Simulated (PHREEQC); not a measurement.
K2CO3 is added in steps, without added water, to 1 kg of water holding 3.4 mmol/kgw NaH2PO4, 1.8 mmol/kgw HCl and 0.00069 mmol/kgw H4SiO4, at 58 °C. O2 is buffered at 0.21 atm. The system is closed to CO2. Solids allowed: SiO2(a), Halite, Nahcolite, Natron. Others were left out.

Base run: PHREEQC, ion-association model, wateq4f.dat. Each further column changes one thing. The table gives pH.

| K2CO3 added (mol) | base | NaH2PO4 replaced by Na2SiF6 at the same molality | temperature from 58 to 25 °C | temperature from 58 to 40 °C | no solid may form |
|---|---|---|---|---|---|
| 0 | 2.95 | 2.93 | 2.91 | 2.93 | 2.95 |
| 0.000765 | 3.80 | 3.22 | 3.75 | 3.77 | 3.80 |
| 0.001785 | 6.42 | 3.61 | 6.49 | 6.45 | 6.42 |
| 0.00255 | 6.79 | 3.86 | 6.86 | 6.82 | 6.79 |
| 0.003315 | 7.09 | 4.08 | 7.17 | 7.12 | 7.09 |
| 0.004335 | 7.56 | 4.32 | 7.64 | 7.59 | 7.56 |
| 0.0051 | 8.23 | 4.47 | 8.38 | 8.31 | 8.23 |

H3PO4, which wateq4f.dat lacks, is added to it with the constant of phreeqc.dat. Away from 25 °C the constants follow the database's enthalpies or fits; those with neither stay at their 25 °C values. SiF6-2 is the database's only silicon fluoride.
